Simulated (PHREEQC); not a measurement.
A made-up water analysis in mg/kgw, 25 °C, pH 8.32: Na 7380; K 878; Ca 153; Mg 348; Cl 12000; S(6) as SO4 2610; Alkalinity as HCO3 10.3; Sr 125; B 5.56; Ba 2.75.

Valence states are taken as typed.

The numbers come from PHREEQC with the Pitzer model, pitzer.dat.

This is a speciation only: nothing precipitates in the calculation.

Q: Order these B species by the share of B that they hold, largest first: CaB(OH)4+, B(OH)4-, B(OH)3, MgB(OH)4+.

A: B(OH)3 (80 %), B(OH)4- (18 %), MgB(OH)4+ (1.3 %), CaB(OH)4+ (0.56 %)

Q: Order these C species by the share of C that they hold, largest first: MgCO3, HCO3-, CO2, CO3-2.

A: HCO3- (93 %), CO3-2 (4.3 %), MgCO3 (1.8 %), CO2 (0.64 %)

The pH is 8.32 and the ionic strength 0.434 mol/kgw. The solution is supersaturated, for example in Barite, Celestite, so a real one may precipitate; this is no full list. Species that the database lacks are ignored.
